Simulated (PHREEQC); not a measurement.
0.5 mol of Matlockite (PbClF) is brought to equilibrium with 1 kg of water holding 0.011 mol/kgw CaCl2, with rising amounts of NaI, at 25 °C. Oxygen is held at 0.21 atm. No CO2 enters from the air. Only these solids could form: Matlockite, Fluorite, PbF2, Portlandite, Litharge, Cotunnite, Laurionite, PbI2, Halite.

Equilibrium calculation in PHREEQC: ion-association model, wateq4f.dat.

```json
[
 {"NaI added (mol)": "0", "pH": "5.63", "dissolved Pb (mol/kgw)": "0.000847", "dissolved Cl (mol/kgw)": "0.0228"},
 {"NaI added (mol)": "0.0208", "pH": "5.73", "dissolved Pb (mol/kgw)": "0.000777", "dissolved Cl (mol/kgw)": "0.0290"},
 {"NaI added (mol)": "0.0417", "pH": "5.88", "dissolved Pb (mol/kgw)": "0.000474", "dissolved Cl (mol/kgw)": "0.0375"},
 {"NaI added (mol)": "0.0625", "pH": "6.16", "dissolved Pb (mol/kgw)": "0.000206", "dissolved Cl (mol/kgw)": "0.0434"},
 {"NaI added (mol)": "0.0833", "pH": "6.51", "dissolved Pb (mol/kgw)": "?", "dissolved Cl (mol/kgw)": "0.0453"},
 {"NaI added (mol)": "0.104", "pH": "6.76", "dissolved Pb (mol/kgw)": "?", "dissolved Cl (mol/kgw)": "0.0469"},
 {"NaI added (mol)": "0.125", "pH": "?", "dissolved Pb (mol/kgw)": "?", "dissolved Cl (mol/kgw)": "0.0490"},
 {"NaI added (mol)": "0.146", "pH": "7.07", "dissolved Pb (mol/kgw)": "3.82e-5", "dissolved Cl (mol/kgw)": "0.0513"},
 {"NaI added (mol)": "0.167", "pH": "7.18", "dissolved Pb (mol/kgw)": "3.37e-5", "dissolved Cl (mol/kgw)": "0.0539"},
 {"NaI added (mol)": "0.188", "pH": "7.26", "dissolved Pb (mol/kgw)": "3.06e-5", "dissolved Cl (mol/kgw)": "0.0566"},
 {"NaI added (mol)": "0.208", "pH": "7.33", "dissolved Pb (mol/kgw)": "2.85e-5", "dissolved Cl (mol/kgw)": "0.0594"},
 {"NaI added (mol)": "0.229", "pH": "7.39", "dissolved Pb (mol/kgw)": "2.67e-5", "dissolved Cl (mol/kgw)": "0.0624"},
 {"NaI added (mol)": "0.25", "pH": "7.44", "dissolved Pb (mol/kgw)": "2.52e-5", "dissolved Cl (mol/kgw)": "0.0655"}
]
```

Question: Some entries are withheld; supply them.

Answer: 
- 0.0833, dissolved Pb (mol/kgw): 9.04e-5
- 0.104, dissolved Pb (mol/kgw): 5.87e-5
- 0.125, pH: 6.94
- 0.125, dissolved Pb (mol/kgw): 4.54e-5
